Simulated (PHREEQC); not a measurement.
PHREEQC input (ion-association model, phreeqc.dat):

```
SOLUTION 1
  temp 20
  pressure 300
  units mol/kgw
  pH 7 charge
  S(6) 0.0019
  Ca 0.0019
  N(5) 0.0064
  Pb 0.0032
END
```

Output (species under 1e-10 mol/kgw left out):

```
Initial solution 1.

-----------------------------Solution composition------------------------------

	Elements           Molality       Moles

	Ca                1.900e-03   1.900e-03
	N(5)              6.400e-03   6.400e-03
	Pb                3.200e-03   3.200e-03
	S(6)              1.900e-03   1.900e-03

----------------------------Description of solution----------------------------

                                       pH  =   5.244      Charge balance
                                       pe  =   4.000
    Specific Conductance (µS/cm,  20°C)  = 932
                        Density (g/cm³)  =   1.01285
                               Volume (L)  =   0.98861
                        Activity of water  =   1.000
                 Ionic strength (mol/kgw)  =   1.389e-02
                       Mass of water (kg)  =   1.000e+00
                 Total alkalinity (eq/kg)  =  -4.291e-18
                       Temperature (°C)  =  20.00
                           Pressure (atm)  = 300.00
                  Electrical balance (eq)  =   3.730e-17
 Percent error, 100*(Cat-|An|)/(Cat+|An|)  =   0.00
                               Iterations  =   7
                                  Total H  = 1.110124e+02
                                  Total O  = 5.553302e+01

----------------------------Distribution of species----------------------------

                                               Log       Log       Log    mole V
   Species          Molality    Activity  Molality  Activity     Gamma  cm³/mol

   H+              6.301e-06   5.699e-06    -5.201    -5.244    -0.044      0.00
   OH-             1.748e-09   1.552e-09    -8.757    -8.809    -0.052     -2.82
   H2O             5.551e+01   9.998e-01     1.744    -0.000     0.000     17.81
Ca            1.900e-03
   Ca+2            1.777e-03   1.135e-03    -2.750    -2.945    -0.195    -15.92
   CaSO4           1.229e-04   1.233e-04    -3.910    -3.909     0.001      8.17
   CaHSO4+         5.362e-09   4.774e-09    -8.271    -8.321    -0.050     (0)
N(5)          6.400e-03
   NO3-            6.232e-03   5.520e-03    -2.205    -2.258    -0.053     28.76
   PbNO3+          1.682e-04   1.497e-04    -3.774    -3.825    -0.050     (0)
Pb            3.200e-03
   Pb+2            2.405e-03   1.510e-03    -2.619    -2.821    -0.202    -13.15
   PbSO4           6.157e-04   6.176e-04    -3.211    -3.209     0.001     (0)
   PbNO3+          1.682e-04   1.497e-04    -3.774    -3.825    -0.050     (0)
   PbOH+           6.150e-06   5.475e-06    -5.211    -5.262    -0.050     (0)
   Pb(SO4)2-2      4.419e-06   2.776e-06    -5.355    -5.557    -0.202     (0)
   Pb2OH+3         4.476e-07   1.572e-07    -6.349    -6.804    -0.454     (0)
   Pb(OH)2         4.647e-10   4.662e-10    -9.333    -9.331     0.001     (0)
S(6)          1.900e-03
   SO4-2           1.152e-03   7.311e-04    -2.938    -3.136    -0.198     12.72
   PbSO4           6.157e-04   6.176e-04    -3.211    -3.209     0.001     (0)
   CaSO4           1.229e-04   1.233e-04    -3.910    -3.909     0.001      8.17
   Pb(SO4)2-2      4.419e-06   2.776e-06    -5.355    -5.557    -0.202     (0)
   HSO4-           2.934e-07   2.612e-07    -6.533    -6.583    -0.050     39.43
   CaHSO4+         5.362e-09   4.774e-09    -8.271    -8.321    -0.050     (0)

------------------------------Saturation indices-------------------------------

  Phase               SI** log IAP   log K(293 K, 300 atm)

  Anglesite         1.86     -5.96   -7.81  PbSO4
  Gypsum           -1.72     -6.08   -4.36  CaSO4:2H2O
  H2(g)           -18.53    -21.77   -3.24  H2
  H2O(g)           -1.54     -0.00    1.54  H2O
  O2(g)           -47.74    -50.76   -3.01  O2
  Pb(OH)2          -0.54      7.67    8.20  Pb(OH)2

**For a gas, SI = log10(fugacity). Fugacity = pressure * phi / 1 atm.
  For ideal gases, phi = 1.
```

This is a speciation only: nothing precipitates in the calculation. Under pressure, the constants of complexes without a molar volume in the database are unreliable. Rows of some solids may be left out of the saturation table. The pe isn't typed and stays at its default of 4, so the indices of metals, sulfur and redox gases mean little. Solids without a molar volume get a wrong pressure term in the table.
